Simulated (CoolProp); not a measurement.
A single-stage vapour-compression cycle with the fluid: evaporating at 315.15 K (dew point), condensing at 358.15 K (bubble point), superheat 8 K, subcooling 2 K, compressor efficiency 0.6, no pressure losses. The same conditions are run with several fluids, on thermodynamics alone (safety and materials aside).

Values from CoolProp's reference Helmholtz-energy equation of state of each fluid (hydrogen sulfide: Lemmon 2006; R1234ze(Z): Akasaka 2019; dimethyl carbonate: Zhou 2011; the fluoroketone C6F12O (FK-5-1-12): McLinden 2015; R142b: Lemmon 2006; R134a: Tillner-Roth 1994).

Problem. Rank hydrogen sulfide, R1234ze(Z), dimethyl carbonate, the fluoroketone C6F12O (FK-5-1-12), R142b, R134a by cooling COP, highest first.

Solution. dimethyl carbonate (3.94), R1234ze(Z) (3.58), R142b (3.46), the fluoroketone C6F12O (FK-5-1-12) (2.99), R134a (2.93), hydrogen sulfide (2.88)

```
fluid                                pressure ratio  discharge temperature (K)  refrigerating effect (kJ/kg)  volumetric capacity (kJ/m³)
-----------------------------------  --------------  -------------------------  ----------------------------  ---------------------------
hydrogen sulfide                               2.32                      428.0                           276                        13300
R1234ze(Z)                                     3.14                      377.7                           145                         2100
dimethyl carbonate                             5.23                      389.3                           340                          189
the fluoroketone C6F12O (FK-5-1-12)            3.86                      358.1                          50.5                          492
R142b                                          2.78                      378.7                           139                         3240
R134a                                          2.73                      379.6                           102                         5090
```

The compression ends wet for: the fluoroketone C6F12O (FK-5-1-12).
